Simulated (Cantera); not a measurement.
A Cantera script and its output.

```python
import numpy as np
import cantera as ct

gas = ct.Solution("gri30.yaml")
gas.TPX = 1623, 820000, {'C2H4': 0.0023, 'O2': 0.0021, 'N2': 1}
reactor = ct.IdealGasConstPressureReactor(gas, energy="off", clone=False)
net = ct.ReactorNet([reactor])
net.rtol, net.atol = 1e-08, 1e-18
show = ['C2H4', 'O2', 'CH4', 'H2O', 'NO', 'CH2', 'C2H6']
times = np.geomspace(0.0003, 10, 12)

steps = ct.SolutionArray(gas, extra=["t"])
rows = []
print(f"{'t/s':>10s}{'T/K':>9s}{'P/Pa':>11s}" + "".join(f"{s:>11s}" for s in show))
for t in times:
    while net.time < t:
        t_next = net.step()
        steps.append(gas.state, t=t_next)
    rows.append([np.interp(t, steps.t, y) for y in (steps.T, steps.P, *steps(*show).X.T)])
    print(f"{t:10.3e}{rows[-1][0]:9.1f}{rows[-1][1]:11.4g}" + "".join(f"{x:11.3e}" for x in rows[-1][2:]))
rate = np.gradient(steps.T, steps.t)
print("integrator steps:", len(steps.t))
if steps.T.max() > steps.T[0] + 200:
    print(f"time of steepest temperature rise: {steps.t[rate.argmax()]:.4e} s")
gas.TPX = 1623, 820000, {'C2H4': 0.0023, 'O2': 0.0021, 'N2': 1}
gas.equilibrate("TP")
print(f"equilibrium (TP): T = {gas.T:.1f} K  " + "  ".join(f"{s} {gas[s].X[0]:.3e}" for s in show))
```

Result:

```
       t/s      T/K       P/Pa       C2H4         O2        CH4        H2O         NO        CH2       C2H6
 3.000e-04   1623.0    8.2e+05  6.619e-05  4.369e-04  1.476e-04  1.160e-03  2.736e-06  6.188e-07  2.278e-06
 7.732e-04   1623.0    8.2e+05  2.365e-05  2.498e-04  1.576e-04  1.318e-03  2.259e-06  1.919e-07  1.588e-06
 1.993e-03   1623.0    8.2e+05  1.003e-05  1.345e-04  1.708e-04  1.412e-03  1.791e-06  6.838e-08  8.687e-07
 5.136e-03   1623.0    8.2e+05  4.723e-06  6.356e-05  1.846e-04  1.464e-03  1.434e-06  2.259e-08  4.005e-07
 1.324e-02   1623.0    8.2e+05  2.657e-06  2.332e-05  1.938e-04  1.482e-03  1.190e-06  7.201e-09  1.920e-07
 3.412e-02   1623.0    8.2e+05  2.023e-06  4.327e-06  1.928e-04  1.467e-03  1.023e-06  2.637e-09  1.171e-07
 8.793e-02   1623.0    8.2e+05  1.849e-06  1.031e-07  1.772e-04  1.410e-03  8.711e-07  1.659e-09  8.446e-08
 2.266e-01   1623.0    8.2e+05  1.765e-06  6.924e-12  1.499e-04  1.312e-03  6.776e-07  1.352e-09  5.607e-08
 5.841e-01   1623.0    8.2e+05  1.712e-06  6.520e-13  1.227e-04  1.204e-03  5.226e-07  1.064e-09  3.458e-08
 1.505e+00   1623.0    8.2e+05  1.662e-06  4.700e-13  1.060e-04  1.068e-03  4.565e-07  8.084e-10  2.301e-08
 3.880e+00   1623.0    8.2e+05  1.551e-06  2.612e-13  8.952e-05  8.383e-04  3.560e-07  5.321e-10  1.380e-08
 1.000e+01   1623.0    8.2e+05  1.313e-06  1.004e-13  6.542e-05  5.399e-04  2.176e-07  2.898e-10  6.090e-09
integrator steps: 2010
equilibrium (TP): T = 1623.0 K  C2H4 1.707e-09  O2 1.741e-21  CH4 4.269e-07  H2O 5.973e-08  NO 2.188e-13  CH2 1.122e-12  C2H6 2.218e-13
```

Detailed kinetics in Cantera: GRI-Mech 3.0 (53 species, 325 reactions). GRI-Mech 3.0 was tuned for natural gas; its chemistry of ethylene as a main component is partial and can be far from experiment.
